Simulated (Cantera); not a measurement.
A perfectly stirred reactor is fed with C2H6 : O2 : N2 = 1 : 5.5 : 27.4 (molar parts), at 400000 Pa; it is adiabatic with a 723 K inlet, and is followed from long to short residence time, starting on the burning branch (τ in s: 0.02, 0.0081, 0.0032, 0.0013, 0.00051, 0.0002, 8e-05, 3.2e-05, 1.3e-05).

Detailed kinetics in Cantera: GRI-Mech 3.0 (53 species, 325 reactions).

### Question
Predict: blow-out, bracketed by the residence times tried; x(C2H6) at τ = 20.0 ms; x(O2) at τ = 20.0 ms; x(H2O) at τ = 20.0 ms; x(NO) at τ = 20.0 ms; x(O) at τ = 20.0 ms; x(C2H6) at τ = 0.510 ms; x(O2) at τ = 0.510 ms; x(H2O) at τ = 0.510 ms; x(NO) at τ = 0.510 ms; x(O) at τ = 0.510 ms.

### Answer
```json
{
 "blow_out_bracketed_by_the_residence_times_tried": "burning at 80.0 µs, out at 32.0 µs",
 "x(C2H6) at τ = 20.0 ms": "1.66e-6",
 "x(O2) at τ = 20.0 ms": "0.0581",
 "x(H2O) at τ = 20.0 ms": "0.0865",
 "x(NO) at τ = 20.0 ms": "2.85e-5",
 "x(O) at τ = 20.0 ms": "0.000120",
 "x(C2H6) at τ = 0.510 ms": "2.28e-5",
 "x(O2) at τ = 0.510 ms": "0.0601",
 "x(H2O) at τ = 0.510 ms": "0.0844",
 "x(NO) at τ = 0.510 ms": "1.26e-5",
 "x(O) at τ = 0.510 ms": "0.000898"
}
```
